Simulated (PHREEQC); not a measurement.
PHREEQC input (ion-association model, wateq4f.dat):

```
SOLUTION 1
  temp 50
  units mol/kgw
  pH 7 charge
  S(6) 0.00048
  Ag 0.00096
  C(4) 1 CO2(g) -3.4
END
```

Output (species under 1e-12 mol/kgw left out):

```
Initial solution 1.

-----------------------------Solution composition------------------------------

	Elements           Molality       Moles

	Ag                9.600e-04   9.600e-04
	C(4)              9.894e-06   9.894e-06  Equilibrium with CO2(g)
	S(6)              4.800e-04   4.800e-04

----------------------------Description of solution----------------------------

                                       pH  =   5.710      Charge balance
                                       pe  =   4.000
                        Activity of water  =   1.000
                 Ionic strength (mol/kgw)  =   1.424e-03
                       Mass of water (kg)  =   1.000e+00
                 Total alkalinity (eq/kg)  =  -7.555e-17
                       Total CO2 (mol/kg)  =   9.894e-06
                       Temperature (°C)  =  50.00
                  Electrical balance (eq)  =   1.634e-16
 Percent error, 100*(Cat-|An|)/(Cat+|An|)  =   0.00
                               Iterations  =  21
                                  Total H  = 1.110124e+02
                                  Total O  = 5.550816e+01

----------------------------Distribution of species----------------------------

                                               Log       Log       Log    mole V
   Species          Molality    Activity  Molality  Activity     Gamma  cm³/mol

   H+              2.035e-06   1.951e-06    -5.692    -5.710    -0.018      0.00
   OH-             2.844e-08   2.720e-08    -7.546    -7.565    -0.019     (0)
   H2O             5.551e+01   1.000e+00     1.744    -0.000     0.000     18.23
Ag            9.600e-04
   Ag+             9.511e-04   9.099e-04    -3.022    -3.041    -0.019     (0)
   AgSO4-          8.906e-06   8.521e-06    -5.050    -5.070    -0.019     (0)
   AgOH            4.661e-10   4.663e-10    -9.331    -9.331     0.000     (0)
C(4)          9.894e-06
   CO2             7.746e-06   7.748e-06    -5.111    -5.111     0.000     (0)
   HCO3-           2.148e-06   2.056e-06    -5.668    -5.687    -0.019     (0)
   CO3-2           8.392e-11   7.052e-11   -10.076   -10.152    -0.076     (0)
S(6)          4.800e-04
   SO4-2           4.710e-04   3.954e-04    -3.327    -3.403    -0.076     (0)
   AgSO4-          8.906e-06   8.521e-06    -5.050    -5.070    -0.019     (0)
   HSO4-           1.421e-07   1.360e-07    -6.847    -6.867    -0.019     (0)

------------------------------Saturation indices-------------------------------

  Phase               SI** log IAP   log K(323 K,   1 atm)

  Ag2CO3           -5.70    -16.23  -10.53  Ag2CO3
  Ag2O             -6.65      5.34   11.99  Ag2O
  AgMetal           5.04     -7.04  -12.08  Ag
  CO2(g)           -3.40     -5.11   -1.71  CO2
  H2(g)           -19.42    -22.67   -3.25  H2
  H2O(g)           -0.91     -0.00    0.91  H2O
  O2(g)           -36.57    -39.60   -3.03  O2

**For a gas, SI = log10(fugacity). Fugacity = pressure * phi / 1 atm.
  For ideal gases, phi = 1.
```

No solid was allowed to form. Species that the database lacks are ignored. At this temperature some constants are extrapolated from 25 °C, and those without enthalpy data are left unchanged. Rows of some solids may be left out of the saturation table. The pe isn't typed and stays at its default of 4, so the indices of metals, sulfur and redox gases mean little. Solids whose constants lack an enthalpy keep their 25 °C log K in the table.
